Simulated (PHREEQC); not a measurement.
# Acid mine or pickling water: an equilibrium model

Model water analysis in mg/kgw, 20 °C, pH 4.08, pe 8.9: Na 804; K 94.5; Ca 162; Mg 107; Cl 696; S(6) as SO4 2230; Fe(3) 274; Br 15.8; O(0) (dissolved oxygen) 3.3; Si as SiO2 0.357; Cu(2) 2.25; Pb 11.8.

Valence states are taken as typed.

Equilibrium calculation in PHREEQC: ion-association model, phreeqc.dat.

Problem. Give the saturation index SI = log(IAP/K) of Quartz (SiO2), Anglesite (PbSO4), Fe(OH)3(a) (Fe(OH)3), Halite (NaCl), before anything precipitates. Which could form?

Solution. Quartz -1.16; Anglesite +0.55; Fe(OH)3(a) +2.13; Halite -4.95. Supersaturated: Anglesite, Fe(OH)3(a). (pH 4.08.)
